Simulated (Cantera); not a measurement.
Mixture: 2.91 % C2H4, 12.5 % O2, 84.6 % N2, equivalence ratio 0.70, at 9.28 atm, adiabatic and at constant volume. Ignition delay is the time to a rise of 400 K.

Detailed kinetics in Cantera: GRI-Mech 3.0 (53 species, 325 reactions). GRI-Mech 3.0 was tuned for natural gas; its chemistry of ethylene as a main component is partial and can be far from experiment.

Task: Predict: delay at 1175 K; delay at 1275 K; delay at 1375 K; delay at 1475 K; delay at 1575 K; delay at 1675 K; apparent activation energy between 1475 and 1675 K.

Result: 
| Item | Value |
|---|---|
| delay at 1175 K | 2.35 ms |
| delay at 1275 K | 0.207 ms |
| delay at 1375 K | 28.0 µs |
| delay at 1475 K | 9.95 µs |
| delay at 1575 K | 5.49 µs |
| delay at 1675 K | 3.57 µs |
| apparent activation energy between 1475 and 1675 K | 110 kJ/mol |
